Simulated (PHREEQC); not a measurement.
PHREEQC input (Pitzer model, pitzer.dat):

```
SOLUTION 1
  temp 25
  units mol/kgw
  pH 7 charge
  Cl 4.86
  Mg 2.3
  Sr 0.13
  Br 0.36
  K 0.14
  Ca 0.11
END
```

Output (species under 1e-08 mol/kgw left out):

```
Initial solution 1.

-----------------------------Solution composition------------------------------

	Elements           Molality       Moles

	Br                3.600e-01   3.600e-01
	Ca                1.100e-01   1.100e-01
	Cl                4.860e+00   4.860e+00
	K                 1.400e-01   1.400e-01
	Mg                2.300e+00   2.300e+00
	Sr                1.300e-01   1.300e-01

----------------------------Description of solution----------------------------

                                       pH  =   4.828      Charge balance
                                       pe  =   4.000
    Specific Conductance (µS/cm,  25°C)  = 133392
                        Density (g/cm³)  =   1.19272
                               Volume (L)  =   1.07171
                        Activity of water  =   0.777
                 Ionic strength (mol/kgw)  =   7.760e+00
                       Mass of water (kg)  =   1.000e+00
                 Total alkalinity (eq/kg)  =   2.598e-15
                       Temperature (°C)  =  25.00
                  Electrical balance (eq)  =   1.746e-12
 Percent error, 100*(Cat-|An|)/(Cat+|An|)  =   0.00
                               Iterations  =  12
                         Gamma iterations  =   5
                      Osmotic coefficient  =   1.77118
                         Density of water  =   0.99704
                                  Total H  = 1.110124e+02
                                  Total O  = 5.550622e+01

----------------------------Distribution of species----------------------------

                                                    MacInnes  MacInnes
                                MacInnes       Log       Log       Log    mole V
   Species          Molality    Activity  Molality  Activity     Gamma  cm³/mol

   H+              1.581e-06   1.485e-05    -5.801    -4.828     0.973      0.00
   OH-             1.461e-08   5.298e-10    -7.835    -9.276    -1.441      6.95
   H2O             5.551e+01   7.772e-01     1.744    -0.109     0.000     18.07
Br            3.600e-01
   Br-             3.600e-01   3.580e-01    -0.444    -0.446    -0.002     26.26
Ca            1.100e-01
   Ca+2            1.100e-01   5.617e-01    -0.959    -0.250     0.708    -13.60
Cl            4.860e+00
   Cl-             4.860e+00   3.187e+00     0.687     0.503    -0.183     20.34
K             1.400e-01
   K+              1.400e-01   1.653e-01    -0.854    -0.782     0.072     12.89
Mg            2.300e+00
   Mg+2            2.300e+00   2.246e+01     0.362     1.351     0.990    -17.01
   MgOH+           1.567e-06   1.825e-06    -5.805    -5.739     0.066     (0)
Sr            1.300e-01
   Sr+2            1.300e-01   5.585e-01    -0.886    -0.253     0.633     -5.53

------------------------------Saturation indices-------------------------------

  Phase               SI** log IAP   log K(298 K,   1 atm)

  Bischofite       -2.89      1.70    4.59  MgCl2:6H2O
  Brucite          -6.32    -17.20  -10.88  Mg(OH)2
  Carnallite       -3.00      1.42    4.42  KMgCl3:6H2O
  H2O(g)           -1.61     -0.11    1.50  H2O
  MgCl2_2H2O      -12.42      2.14   14.56  MgCl2:2H2O
  MgCl2_4H2O       -5.06      1.92    6.98  MgCl2:4H2O
  Portlandite     -13.61    -18.80   -5.19  Ca(OH)2
  Sylvite          -1.18     -0.28    0.90  KCl

**For a gas, SI = log10(fugacity). Fugacity = pressure * phi / 1 atm.
  For ideal gases, phi = 1.
```

This is a speciation only: nothing precipitates in the calculation. Rows of some solids may be left out of the saturation table. The pe isn't typed and stays at its default of 4, so the indices of metals, sulfur and redox gases mean little.
